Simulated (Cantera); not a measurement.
Standard-state values (1 bar) from the NASA 1993 polynomials, evaluated with Cantera. Values are per mole of reaction as written; species without (g) are pure solids or liquids, kept so even where they would boil at 1 bar.

N₂(g) + 4 HgO ⇌ 4 Hg(g) + 2 NO₂(g)

```
T (K)  ΔH° (kJ)  ΔS° (J/K)  ΔG° (kJ)  log10 K
-----  --------  ---------  --------  -------
300       677.0      707.2     464.8   -80.93
400           ?          ?         ?        ?
450       668.6      684.8     360.4   -41.84
500       665.4      678.0     326.4   -34.10
550       662.0      671.6     292.6   -27.79
600           ?          ?         ?        ?
650       655.0      659.8     226.1   -18.17
700       651.3      654.4     193.2   -14.42
750       647.5      649.1     160.6   -11.19
```

Question: Fill in the missing entries.

Answer: 
- 400, ΔH° (kJ): 671.6
- 400, ΔS° (J/K): 691.9
- 400, ΔG° (kJ): 394.9
- 400, log10 K: -51.56
- 600, ΔH° (kJ): 658.6
- 600, ΔS° (J/K): 665.6
- 600, ΔG° (kJ): 259.2
- 600, log10 K: -22.57
